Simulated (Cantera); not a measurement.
## Equilibrium for carbon deposition, reforming and gasification: C2H6 + O2 + N2

Feed: 1 mol C2H6, a varied amount of O2, 13 mol N2, equilibrated at 2900000 Pa.

Cantera equilibrium calculation (NASA polynomials, part measured and part estimated; ideal gas, pure solids and liquids). Candidate condensed phases: C, C6H6, C7H8, C8H18, H2O; 136 gas species. Equilibrium is a limit: real reactors are often held back by kinetics, nucleation or transport.

Stable condensed phases:

```
T in K \ n(O2) in mol
         0.18 0.21 0.24 0.29 0.34 0.39 0.46 0.54 0.64 0.75 0.88    1
   2475     A    A    A    A    A    A    A    A    A    A    B    B
   2325     A    A    A    A    A    A    A    A    A    A    B    B
   2175     A    A    A    A    A    A    A    A    A    A    A    B
   2025     A    A    A    A    A    A    A    A    A    A    A    B
   1875     A    A    A    A    A    A    A    A    A    A    A    B
   1725     A    A    A    A    A    A    A    A    A    A    A    B
   1575     A    A    A    A    A    A    A    A    A    A    A    B
   1425     A    A    A    A    A    A    A    A    A    A    A    B
   1275     A    A    A    A    A    A    A    A    A    A    A    A
   1125     A    A    A    A    A    A    A    A    A    A    A    A
    975     A    A    A    A    A    A    A    A    A    A    A    A
```

A: C; B: gas only.
